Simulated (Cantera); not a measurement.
What does this Cantera script print?

```python
import numpy as np
import cantera as ct

gas_names = """
    C CCL CCL2 CCL3 CCL4 CH CHCL CHCL3 CH2 CH2CL2 CH3 CH3CL CH4 C2 C2CL2 C2CL4 C2CL6 C2H C2HCL
    C2H2,acetylene C2H2,vinylidene C2H3,vinyl C2H4 C2H5 C2H6 C3 C3H3,propargyl C3H4,allene C3H4,propyne
    C3H4,cyclo- C3H5,allyl C3H6,propylene C3H6,cyclo- C3H7,n-propyl C3H7,i-propyl C3H8 C4 C4H2
    C4H4,1,3-cyclo- C4H6,butadiene C4H6,2-butyne C4H6,cyclo- C4H8,1-butene C4H8,cis2-buten
    C4H8,tr2-butene C4H8,isobutene C4H8,cyclo- C4H9,n-butyl C4H9,i-butyl C4H9,s-butyl C4H9,t-butyl
    C4H10,isobutane C4H10,n-butane C5 C5H6,1,3cyclo- C5H8,cyclo- C5H10,1-pentene C5H10,cyclo-
    C5H11,pentyl C5H11,t-pentyl C5H12,n-pentane C5H12,i-pentane CH3C(CH3)2CH3 C6H2 C6H5,phenyl C6H6
    C6H10,cyclo- C6H12,1-hexene C6H12,cyclo- C6H13,n-hexyl C7H7,benzyl C7H8 C7H14,1-heptene
    C7H15,n-heptyl C7H16,n-heptane C8H8,styrene C8H10,ethylbenz C8H16,1-octene C8H17,n-octyl
    C8H18,isooctane C8H18,n-octane C9H19,n-nonyl C10H8,naphthale C10H21,n-decyl C12H9,o-bipheny
    C12H10,bipheny CL CL2 H HCL H2 Si SiC SiC2 SiC4H12 SiCL SiCL2 SiCL3 SiCL4 SiH SiHCL3 SiH2 SiH2CL2
    SiH3 SiH3CL SiH4 Si2 Si2C Si3
""".split()
cond_names = """
    C(gr) C6H6(L) C7H8(L) C8H18(L),n-octa Si(cr) Si(L) SiC(b)
""".split()


def load(file, names, dense=False):
    # The tables refer to 1 bar. Condensed volumes are neglected.
    table = {s.name: s for s in ct.Species.list_from_file(file)}
    out = []
    for n in names:
        d = dict(table[n].input_data)
        d["thermo"] = dict(d["thermo"], **{"reference-pressure": 1e5})
        if dense:
            d["equation-of-state"] = {"model": "constant-volume", "density": "1e6 g/cm^3"}
        out.append(ct.Species.from_dict(d))
    return out


gas = ct.Solution(thermo="ideal-gas", species=load("nasa_gas.yaml", gas_names))
cond = {s.name: ct.Solution(thermo="fixed-stoichiometry", species=[s], name=s.name)
        for s in load("nasa_condensed.yaml", cond_names, dense=True)}
atoms = {
    'SiHCl3': {'Si': 1, 'H': 1, 'CL': 3},
    'C2H2': {'C': 2, 'H': 2},
    'H2': {'H': 2},
}
top_T = {'C(gr)': 4500, 'SiC(b)': 3050}  # K; cautious upper limits of use, not melting points


def equilibrate(T, P, feed):
    n = {}
    for name, mol in feed.items():
        for a, k in atoms[name].items():
            n[a] = n.get(a, 0.0) + k * mol
    gas.TPX = T, P, n
    mass = sum(n.values()) * gas.mean_molecular_weight
    gas.equilibrate("TP")
    valid = [c for c in cond.values() if c.min_temp <= T <= top_T.get(c.name, c.max_temp)]
    mix = ct.Mixture([(gas, mass / gas.mean_molecular_weight)] + [(c, 0.0) for c in valid])
    mix.T, mix.P = T, P
    mix.equilibrate("TP", solver="vcs", rtol=1e-11, max_steps=5000)
    return mix


results = []
T = 2225  # K
P = 100000  # Pa
for m in [16, 51, 85, 120, 150, 190, 220, 260, 290, 330, 360, 390, 430]:
    feed = {'SiHCl3': 1, 'C2H2': 0.064, 'H2': m}  # mol
    mix = equilibrate(T, P, feed)
    results.append((T, P, feed, dict(zip(mix.species_names, mix.species_moles))))
    x = sorted(zip(gas.X, gas.species_names), reverse=True)
    print(f"T = {T:g} K  P = {P:g} Pa  n(H2) = {m:g} mol  gas = {mix.phase_moles(0):.4g} mol")
    print("   x: " + "  ".join(f"{s} {v:.3e}" for v, s in x if v > 1e-06))
    print("   condensed (mol): " + ("  ".join(f"{mix.phase(i).name} {mix.phase_moles(i):.4g}"
          for i in range(1, mix.n_phases) if mix.phase_moles(i) > 1e-12) or "none"))
```

Output:

```
T = 2225 K  P = 100000 Pa  n(H2) = 16 mol  gas = 18.14 mol
   x: H2 8.549e-01  HCL 1.099e-01  SiCL2 2.659e-02  H 5.989e-03  SiCL 6.239e-04  CL 5.586e-04  Si 4.686e-04  SiCL3 3.576e-04  SiH2 2.862e-04  SiH 1.827e-04  C2H2,acetylene 3.357e-05  Si2C 2.992e-05  CH4 2.108e-05  SiHCL3 1.840e-05  SiH2CL2 1.711e-05  Si2 7.876e-06  SiH3CL 5.128e-06  SiCL4 4.062e-06  CH3 2.815e-06  Si3 1.521e-06
   condensed (mol): Si(L) 0.355  SiC(b) 0.1258
T = 2225 K  P = 100000 Pa  n(H2) = 51 mol  gas = 53.27 mol
   x: H2 9.408e-01  HCL 4.693e-02  H 6.283e-03  SiCL2 4.407e-03  Si 4.686e-04  SiH2 3.149e-04  SiCL 2.540e-04  CL 2.274e-04  SiH 1.917e-04  C2H2,acetylene 3.695e-05  Si2C 2.992e-05  CH4 2.553e-05  SiCL3 2.413e-05  Si2 7.876e-06  CH3 3.250e-06  SiH2CL2 3.121e-06  SiH3CL 2.410e-06  Si3 1.521e-06  SiHCL3 1.303e-06
   condensed (mol): Si(L) 0.5728  SiC(b) 0.1209
T = 2225 K  P = 100000 Pa  n(H2) = 85 mol  gas = 87.4 mol
   x: H2 9.601e-01  HCL 3.037e-02  H 6.347e-03  SiCL2 1.809e-03  Si 4.686e-04  SiH2 3.214e-04  SiH 1.936e-04  SiCL 1.627e-04  CL 1.457e-04  C2H2,acetylene 3.770e-05  Si2C 2.992e-05  CH4 2.658e-05  Si2 7.876e-06  SiCL3 6.346e-06  CH3 3.350e-06  SiH3CL 1.592e-06  Si3 1.521e-06  SiH2CL2 1.307e-06
   condensed (mol): Si(L) 0.6176  SiC(b) 0.116
T = 2225 K  P = 100000 Pa  n(H2) = 120 mol  gas = 122.5 mol
   x: H2 9.690e-01  HCL 2.231e-02  H 6.376e-03  SiCL2 9.671e-04  Si 4.686e-04  SiH2 3.244e-04  SiH 1.945e-04  SiCL 1.190e-04  CL 1.065e-04  C2H2,acetylene 3.806e-05  Si2C 2.992e-05  CH4 2.708e-05  Si2 7.876e-06  CH3 3.397e-06  SiCL3 2.481e-06  Si3 1.521e-06  SiH3CL 1.180e-06
   condensed (mol): Si(L) 0.6242  SiC(b) 0.1111
T = 2225 K  P = 100000 Pa  n(H2) = 150 mol  gas = 152.7 mol
   x: H2 9.735e-01  HCL 1.818e-02  H 6.391e-03  SiCL2 6.394e-04  Si 4.686e-04  SiH2 3.259e-04  SiH 1.950e-04  SiCL 9.676e-05  CL 8.663e-05  C2H2,acetylene 3.823e-05  Si2C 2.992e-05  CH4 2.733e-05  Si2 7.876e-06  CH3 3.421e-06  Si3 1.521e-06  SiCL3 1.334e-06  SiH3 1.006e-06
   condensed (mol): Si(L) 0.6167  SiC(b) 0.1068
T = 2225 K  P = 100000 Pa  n(H2) = 190 mol  gas = 192.8 mol
   x: H2 9.773e-01  HCL 1.459e-02  H 6.403e-03  Si 4.686e-04  SiCL2 4.100e-04  SiH2 3.272e-04  SiH 1.954e-04  SiCL 7.748e-05  CL 6.937e-05  C2H2,acetylene 3.838e-05  Si2C 2.992e-05  CH4 2.755e-05  Si2 7.876e-06  CH3 3.441e-06  Si3 1.521e-06  SiH3 1.012e-06
   condensed (mol): Si(L) 0.5975  SiC(b) 0.1011
T = 2225 K  P = 100000 Pa  n(H2) = 220 mol  gas = 222.9 mol
   x: H2 9.793e-01  HCL 1.271e-02  H 6.410e-03  Si 4.686e-04  SiH2 3.278e-04  SiCL2 3.103e-04  SiH 1.956e-04  SiCL 6.741e-05  CL 6.035e-05  C2H2,acetylene 3.846e-05  Si2C 2.992e-05  CH4 2.766e-05  Si2 7.876e-06  CH3 3.452e-06  Si3 1.521e-06  SiH3 1.015e-06
   condensed (mol): Si(L) 0.579  SiC(b) 0.09689
T = 2225 K  P = 100000 Pa  n(H2) = 260 mol  gas = 263.1 mol
   x: H2 9.813e-01  HCL 1.084e-02  H 6.416e-03  Si 4.686e-04  SiH2 3.285e-04  SiCL2 2.255e-04  SiH 1.958e-04  SiCL 5.746e-05  CL 5.145e-05  C2H2,acetylene 3.854e-05  Si2C 2.992e-05  CH4 2.777e-05  Si2 7.876e-06  CH3 3.462e-06  Si3 1.521e-06  SiH3 1.018e-06
   condensed (mol): Si(L) 0.5511  SiC(b) 0.09122
T = 2225 K  P = 100000 Pa  n(H2) = 290 mol  gas = 293.2 mol
   x: H2 9.824e-01  HCL 9.767e-03  H 6.420e-03  Si 4.686e-04  SiH2 3.289e-04  SiH 1.959e-04  SiCL2 1.828e-04  SiCL 5.174e-05  CL 4.632e-05  C2H2,acetylene 3.858e-05  Si2C 2.992e-05  CH4 2.784e-05  Si2 7.876e-06  CH3 3.468e-06  Si3 1.521e-06  SiH3 1.020e-06
   condensed (mol): Si(L) 0.5286  SiC(b) 0.08696
T = 2225 K  P = 100000 Pa  n(H2) = 330 mol  gas = 333.3 mol
   x: H2 9.836e-01  HCL 8.627e-03  H 6.424e-03  Si 4.686e-04  SiH2 3.293e-04  SiH 1.960e-04  SiCL2 1.424e-04  SiCL 4.567e-05  CL 4.089e-05  C2H2,acetylene 3.863e-05  Si2C 2.992e-05  CH4 2.790e-05  Si2 7.876e-06  CH3 3.474e-06  Si3 1.521e-06  SiH3 1.022e-06
   condensed (mol): Si(L) 0.4969  SiC(b) 0.08128
T = 2225 K  P = 100000 Pa  n(H2) = 360 mol  gas = 363.5 mol
   x: H2 9.843e-01  HCL 7.933e-03  H 6.426e-03  Si 4.686e-04  SiH2 3.295e-04  SiH 1.961e-04  SiCL2 1.203e-04  SiCL 4.198e-05  C2H2,acetylene 3.866e-05  CL 3.758e-05  Si2C 2.992e-05  CH4 2.794e-05  Si2 7.876e-06  CH3 3.478e-06  Si3 1.521e-06  SiH3 1.023e-06
   condensed (mol): Si(L) 0.4724  SiC(b) 0.07703
T = 2225 K  P = 100000 Pa  n(H2) = 390 mol  gas = 393.6 mol
   x: H2 9.849e-01  HCL 7.342e-03  H 6.428e-03  Si 4.686e-04  SiH2 3.297e-04  SiH 1.961e-04  SiCL2 1.030e-04  SiCL 3.884e-05  C2H2,acetylene 3.868e-05  CL 3.477e-05  Si2C 2.992e-05  CH4 2.798e-05  Si2 7.876e-06  CH3 3.481e-06  Si3 1.521e-06  SiH3 1.024e-06
   condensed (mol): Si(L) 0.4473  SiC(b) 0.07277
T = 2225 K  P = 100000 Pa  n(H2) = 430 mol  gas = 433.7 mol
   x: H2 9.856e-01  HCL 6.679e-03  H 6.431e-03  Si 4.686e-04  SiH2 3.299e-04  SiH 1.962e-04  SiCL2 8.519e-05  C2H2,acetylene 3.871e-05  SiCL 3.532e-05  CL 3.162e-05  Si2C 2.992e-05  CH4 2.802e-05  Si2 7.876e-06  CH3 3.485e-06  Si3 1.521e-06  SiH3 1.025e-06
   condensed (mol): Si(L) 0.4132  SiC(b) 0.06709
```

Equilibrium computed with Cantera from the NASA thermochemical tables; the gas is ideal and each condensed phase is pure. Mutual solubility and eutectic melting of coexisting phases are not modelled. The tables' values for SiCl, SiCl3 are old estimates; treat these amounts as uncertain. Gases not in the tables: Si2H6 and higher silanes.
